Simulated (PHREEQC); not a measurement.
Part of a PHREEQC output (ion-association model, wateq4f.dat) (species under 1e-09 mol/kgw left out):

```
Initial solution 1.

-----------------------------Solution composition------------------------------

	Elements           Molality       Moles

	F                 6.600e-03   6.600e-03
	N(-3)             1.500e-03   1.500e-03
	Si                8.500e-04   8.500e-04

----------------------------Description of solution----------------------------

                                       pH  =   3.034      Charge balance
                                       pe  =   4.000
                        Activity of water  =   1.000
                 Ionic strength (mol/kgw)  =   3.112e-03
                       Mass of water (kg)  =   1.000e+00
                 Total alkalinity (eq/kg)  =  -5.100e-03
                       Temperature (°C)  =  25.00
                  Electrical balance (eq)  =   7.566e-16
 Percent error, 100*(Cat-|An|)/(Cat+|An|)  =   0.00
                               Iterations  =  18
                                  Total H  = 1.110219e+02
                                  Total O  = 5.550708e+01

----------------------------Distribution of species----------------------------

                                               Log       Log       Log    mole V
   Species          Molality    Activity  Molality  Activity     Gamma  cm³/mol

   H+              9.777e-04   9.243e-04    -3.010    -3.034    -0.024      0.00
   H2O             5.551e+01   9.999e-01     1.744    -0.000     0.000     18.07
F             6.600e-03
   HF              1.566e-03   1.567e-03    -2.805    -2.805     0.000     (0)
   F-              1.202e-03   1.131e-03    -2.920    -2.947    -0.027     (0)
   SiF6-2          6.341e-04   4.987e-04    -3.198    -3.302    -0.104     (0)
   HF2-            7.230e-06   6.798e-06    -5.141    -5.168    -0.027     (0)
   H2F2            6.396e-06   6.400e-06    -5.194    -5.194     0.000     (0)
N(-3)         1.500e-03
   NH4+            1.500e-03   1.411e-03    -2.824    -2.850    -0.026     (0)
Si            8.500e-04
   SiF6-2          6.341e-04   4.987e-04    -3.198    -3.302    -0.104     (0)
   H4SiO4          2.159e-04   2.161e-04    -3.666    -3.665     0.000     (0)

------------------------------Saturation indices-------------------------------

  Phase               SI** log IAP   log K(298 K,   1 atm)

  Chalcedony       -0.11     -3.67   -3.55  SiO2
  Cristobalite     -0.08     -3.67   -3.59  SiO2
  H2(g)           -14.07    -17.22   -3.15  H2
  H2O(g)           -1.51     -0.00    1.51  H2O
  NH3(g)          -10.83     -9.06    1.77  NH3
  O2(g)           -55.05    -57.94   -2.89  O2
  Quartz            0.32     -3.67   -3.98  SiO2
  Silicagel        -0.65     -3.67   -3.02  SiO2
  SiO2(a)          -0.95     -3.67   -2.71  SiO2

**For a gas, SI = log10(fugacity). Fugacity = pressure * phi / 1 atm.
  For ideal gases, phi = 1.
```

Problem. What share of the Si does its main species hold, and what mean charge does dissolved Si carry?

Solution. SiF6-2 holds 75 % of the Si; over all its species the charge per Si is -1.49.

Precipitation was switched off in this run. Examples of supersaturated solids here: Quartz (slow to form). Others may be too. Complexes and solids missing from the database can't appear. SiF6-2 is the database's only silicon fluoride. Rows of some solids may be left out of the saturation table. The pe isn't typed and stays at its default of 4, so the indices of metals, sulfur and redox gases mean little.
